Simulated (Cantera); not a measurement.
A perfectly stirred reactor is fed with C₂H₄ : O₂ : N₂ = 0.0069 : 0.0084 : 1 (molar parts), equivalence ratio 2.5, at 750 Torr; it is held at 1375 K, and followed from long to short residence time.

Detailed kinetics in Cantera: GRI-Mech 3.0 (53 species, 325 reactions). GRI-Mech 3.0 was tuned for natural gas; its chemistry of ethylene as a main component is partial and can be far from experiment.

**Question.** What does this change do: pressure from 750 Torr to 435 Torr?

**Answer.** 
```json
[
 {"quantity": "x(C₂H₄) at τ = 6.10 s", "before": "6.03e-5", "after": "5.28e-5"},
 {"quantity": "x(O₂) at τ = 6.10 s", "before": "0.000110", "after": "0.000108"},
 {"quantity": "x(CH₄) at τ = 6.10 s", "before": "0.000418", "after": "0.000330"},
 {"quantity": "x(C₂H) at τ = 6.10 s", "before": "9.55e-10", "after": "1.78e-9"},
 {"quantity": "x(CH₃) at τ = 6.10 s", "before": "4.13e-6", "after": "5.91e-6"},
 {"quantity": "x(C₂H₄) at τ = 27.0 ms", "before": "0.000521", "after": "0.000483"},
 {"quantity": "x(O₂) at τ = 27.0 ms", "before": "0.00101", "after": "0.000997"},
 {"quantity": "x(CH₄) at τ = 27.0 ms", "before": "0.000307", "after": "0.000243"},
 {"quantity": "x(C₂H) at τ = 27.0 ms", "before": "1.77e-8", "after": "2.97e-8"},
 {"quantity": "x(CH₃) at τ = 27.0 ms", "before": "3.16e-5", "after": "4.19e-5"}
]
```

**Question.** What does this change do: pressure from 750 Torr to 9750 Torr?

**Answer.** 
```tsv
quantity	before	after
x(C₂H₄) at τ = 6.10 s	6.03e-5	0.000154
x(O₂) at τ = 6.10 s	0.000110	5.58e-5
x(CH₄) at τ = 6.10 s	0.000418	0.00107
x(C₂H) at τ = 6.10 s	9.55e-10	5.50e-11
x(CH₃) at τ = 6.10 s	4.13e-6	8.37e-7
x(C₂H₄) at τ = 27.0 ms	0.000521	0.000700
x(O₂) at τ = 27.0 ms	0.00101	0.000655
x(CH₄) at τ = 27.0 ms	0.000307	0.000652
x(C₂H) at τ = 27.0 ms	1.77e-8	9.44e-10
x(CH₃) at τ = 27.0 ms	3.16e-5	6.19e-6
```
The pressure lies above the range GRI-Mech 3.0 was tuned for (to about 10 atm).
